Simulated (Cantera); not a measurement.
Cantera with NASA thermochemical tables; ideal gases at 1 bar, condensed phases pure. Values are per mole of reaction as written; species without (g) are pure solids or liquids, kept so even where they would boil at 1 bar. NbO: taken at fixed stoichiometry.

3 NbO2 ⇌ Nb2O5 + NbO

```
T (K)  ΔH° (kJ)  ΔS° (J/K)  ΔG° (kJ)  log10 K
-----  --------  ---------  --------  -------
1175        ___        ___       ___      ___
1225       37.3       -9.4      48.8    -2.08
1275       36.5      -10.1      49.3    -2.02
1325        ___        ___       ___      ___
1375       35.1      -11.2      50.4    -1.91
1425       34.4      -11.6      51.0    -1.87
1475       33.8      -12.0      51.5    -1.83
```

### Question
What belongs in the gaps?

### Answer

- 1175, ΔH° (kJ): 38.9
- 1175, ΔS° (J/K): -8.1
- 1175, ΔG° (kJ): 48.4
- 1175, log10 K: -2.15
- 1325, ΔH° (kJ): 35.7
- 1325, ΔS° (J/K): -10.6
- 1325, ΔG° (kJ): 49.8
- 1325, log10 K: -1.96
